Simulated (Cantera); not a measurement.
## Dilute partial oxidation

An isothermal, constant-pressure homogeneous reactor starts with CH4 : O2 : N2 = 0.0028 : 0.003 : 1 (molar parts), equivalence ratio 1.9, at 1450 K and 10.0 bar.

Detailed kinetics in Cantera: GRI-Mech 3.0 (53 species, 325 reactions).

```
t (s)        x CH4      x O2      x NO    x C2H6    x H2O2   x CH2CO
--------  --------  --------  --------  --------  --------  --------
1.00e-6    0.00278   0.00298    <1e-12    <1e-12    <1e-12    <1e-12
4.92e-6    0.00278   0.00298    <1e-12    <1e-12  1.86e-12    <1e-12
2.42e-5    0.00278   0.00298    <1e-12  2.39e-11  1.23e-11    <1e-12
0.000119   0.00278   0.00298    <1e-12   3.54e-9  3.61e-11    <1e-12
0.000585   0.00278   0.00298    <1e-12   3.63e-7  4.16e-11  5.67e-12
0.00288    0.00276   0.00297    <1e-12   6.39e-6  6.93e-11   2.07e-9
0.0141     0.00249   0.00284  2.29e-11   4.95e-5  3.16e-10   8.28e-7
0.0695    0.000320  0.000126   2.15e-8   1.67e-6  7.20e-11   1.86e-6
0.342     0.000297   5.99e-6   1.52e-8   1.62e-7  1.23e-12   6.59e-8
1.68      0.000261  7.00e-10   7.13e-9   8.65e-8    <1e-12   1.92e-8
8.27      0.000178    <1e-12   1.25e-9   3.45e-8    <1e-12   1.76e-8
40.7      0.000105    <1e-12   1.06e-9   1.04e-8    <1e-12   1.12e-8
200        4.12e-5    <1e-12   1.08e-9   1.35e-9    <1e-12   1.65e-9
```
x: mole fraction; the columns are a selection and need not sum to one.

Equilibrium at this temperature and pressure: CH4 1.97e-11, O2 <1e-12, NO 5.66e-10, C2H6 <1e-12, H2O2 <1e-12, CH2CO <1e-12 (gas phase only).
